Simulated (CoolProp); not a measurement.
A single-stage vapour-compression cycle with the fluid: evaporating at 225.15 K (dew point), condensing at 264.15 K (bubble point), superheat 0 K, subcooling 2 K, compressor efficiency 0.85, no pressure losses. The same conditions are run with several fluids, on thermodynamics alone (safety and materials aside).

Computed with CoolProp (reference Helmholtz-energy equation of state of each fluid (R134a: Tillner-Roth 1994; R410A: Lemmon 2003; chlorine: Thol 2021; R124: de Vries 1995; R22: Kamei 1995; R1234yf: Lemmon 2022)). Blends and air are pseudo-pure fits.

```csv
fluid,cooling COP,pressure ratio,discharge temperature (K),refrigerating effect (kJ/kg),volumetric capacity (kJ/m³)
R134a,4.29,6.31,285.7,184,337
R410A,4.20,4.96,300.0,218,1060
chlorine,4.18,5.19,358.2,260,523
R124,4.30,6.85,278.4,143,177
R22,4.28,5.14,305.5,197,669
R1234yf,4.21,5.55,273.1,145,376
```
